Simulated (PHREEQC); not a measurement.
Consider water at 25 °C with 0.0088 mol H2SO4, 0.015 mol AlCl3 and 0.027 mol CuCl2 per kg of water. Closed to the air; pH follows from the charge balance.

Equilibrium calculation in PHREEQC: ion-association model, wateq4f.dat.

**Question.** Give the saturation index SI = log(IAP/K) of Gibbsite (Al(OH)3), Boehmite (AlOOH), Chalcanthite (CuSO4:5H2O), Tenorite (CuO), before anything precipitates. Which could form?

**Answer.** Gibbsite -5.30; Boehmite -5.77; Chalcanthite -2.63; Tenorite -5.95. All of them are undersaturated. (pH 1.88.)
